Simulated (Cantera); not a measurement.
A Cantera script and what it prints.

```python
import numpy as np
import cantera as ct

gas_names = """
    N2 NO
""".split()
cond_names = """
    NbO(s) NbO(L) Nb(cr) Nb(L)
""".split()


def load(file, names, dense=False):
    # The tables refer to 1 bar. Condensed volumes are neglected.
    table = {s.name: s for s in ct.Species.list_from_file(file)}
    out = []
    for n in names:
        d = dict(table[n].input_data)
        d["thermo"] = dict(d["thermo"], **{"reference-pressure": 1e5})
        if dense:
            d["equation-of-state"] = {"model": "constant-volume", "density": "1e6 g/cm^3"}
        out.append(ct.Species.from_dict(d))
    return out


species = {s.name: s for s in load("nasa_gas.yaml", gas_names) + load("nasa_condensed.yaml", cond_names)}
# Each term lists the table entries of one substance; the one whose range holds T is used.
reactions = {
    '2 NbO + N2(g) = 2 NO(g) + 2 Nb':
        [(-2, ['NbO(s)', 'NbO(L)']), (-1, ['N2']), (2, ['NO']), (2, ['Nb(cr)', 'Nb(L)'])],
}


def pick(names, T):
    return next(species[n] for n in names if species[n].thermo.min_temp <= T <= species[n].thermo.max_temp)


results = []
for label, terms in reactions.items():
    print(label)
    print("     T/K   dH/kJ  dS/(J/K)   dG/kJ   log10 K")
    for T in [1750, 1850, 1950, 2050, 2150, 2250, 2350, 2450]:
        used = [(nu, pick(names, T)) for nu, names in terms]
        dH = sum(nu * s.thermo.h(T) for nu, s in used) / 1e6
        dS = sum(nu * s.thermo.s(T) for nu, s in used) / 1e3
        dG = dH - T * dS / 1e3
        logK = -dG * 1e6 / (ct.gas_constant * T * np.log(10))
        results.append((label, T, dH, dS, dG, logK, [s.name for _, s in used]))
        print(f"{T:8g} {dH:8.1f} {dS:8.1f} {dG:8.1f} {logK:8.2f}")
```

Result:

```
2 NbO + N2(g) = 2 NO(g) + 2 Nb
     T/K   dH/kJ  dS/(J/K)   dG/kJ   log10 K
    1750   1004.7    192.9    667.2   -19.92
    1850   1003.1    191.9    648.0   -18.30
    1950   1001.4    191.0    628.8   -16.84
    2050    999.7    190.2    609.8   -15.54
    2150    998.0    189.4    590.8   -14.35
    2250    825.5    111.4    575.0   -13.35
    2350    824.0    110.7    563.9   -12.53
    2450    822.7    110.1    552.9   -11.79
```

Cantera with NASA thermochemical tables; ideal gases at 1 bar, condensed phases pure. NbO: taken at fixed stoichiometry. Condensed species are held in their standard states even where they would react or evaporate.
